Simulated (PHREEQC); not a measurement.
Part of a PHREEQC output (ion-association model, phreeqc.dat) (species under 1e-09 mol/kgw left out):

```
Initial solution 1.

-----------------------------Solution composition------------------------------

	Elements           Molality       Moles

	Cl                5.801e-01   5.801e-01
	K                 6.400e-05   6.400e-05
	Li                1.100e-04   1.100e-04
	Mg                2.900e-01   2.900e-01
	S(6)              3.200e-05   3.200e-05

----------------------------Description of solution----------------------------

                                       pH  =   6.332      Charge balance
                                       pe  =   4.000
    Specific Conductance (µS/cm,  20°C)  = 37183
                        Density (g/cm³)  =   1.02067
                               Volume (L)  =   1.00681
                        Activity of water  =   0.985
                 Ionic strength (mol/kgw)  =   8.701e-01
                       Mass of water (kg)  =   1.000e+00
                 Total alkalinity (eq/kg)  =  -1.609e-16
                       Temperature (°C)  =  20.00
                  Electrical balance (eq)  =   3.450e-16
 Percent error, 100*(Cat-|An|)/(Cat+|An|)  =   0.00
                               Iterations  =   6
                                  Total H  = 1.110124e+02
                                  Total O  = 5.550635e+01

----------------------------Distribution of species----------------------------

                                               Log       Log       Log    mole V
   Species          Molality    Activity  Molality  Activity     Gamma  cm³/mol

   H+              6.221e-07   4.657e-07    -6.206    -6.332    -0.126      0.00
   OH-             2.448e-08   1.448e-08    -7.611    -7.839    -0.228     -2.57
   H2O             5.551e+01   9.852e-01     1.744    -0.006     0.000     18.05
Cl            5.801e-01
   Cl-             5.801e-01   3.587e-01    -0.236    -0.445    -0.209     18.70
K             6.400e-05
   K+              6.400e-05   3.902e-05    -4.194    -4.409    -0.215      9.61
Li            1.100e-04
   Li+             1.100e-04   7.498e-05    -3.959    -4.125    -0.166     -0.51
Mg            2.900e-01
   Mg+2            2.900e-01   8.562e-02    -0.538    -1.067    -0.530    -20.14
   MgSO4           2.255e-05   2.755e-05    -4.647    -4.560     0.087      5.63
   MgOH+           5.977e-07   4.155e-07    -6.223    -6.381    -0.158     (0)
S(6)          3.200e-05
   MgSO4           2.255e-05   2.755e-05    -4.647    -4.560     0.087      5.63
   SO4-2           9.453e-06   1.565e-06    -5.024    -5.806    -0.781     17.04

------------------------------Saturation indices-------------------------------

  Phase               SI** log IAP   log K(293 K,   1 atm)

  H2(g)           -20.70    -23.79   -3.09  H2
  H2O(g)           -1.64     -0.01    1.63  H2O
  O2(g)           -43.60    -46.45   -2.85  O2
  Sylvite          -5.73     -4.85    0.87  KCl

**For a gas, SI = log10(fugacity). Fugacity = pressure * phi / 1 atm.
  For ideal gases, phi = 1.
```

Question: What share of the S does its main species hold, and what mean charge does dissolved S carry?

Answer: MgSO4 holds 70 % of the S; over all its species the charge per S is -0.59.

This is a speciation only: nothing precipitates in the calculation. Ionic strength above about 0.7 mol/kgw puts this run outside the model's range. Complexes and solids missing from the database can't appear. Rows of some solids may be left out of the saturation table. The pe isn't typed and stays at its default of 4, so the indices of metals, sulfur and redox gases mean little.
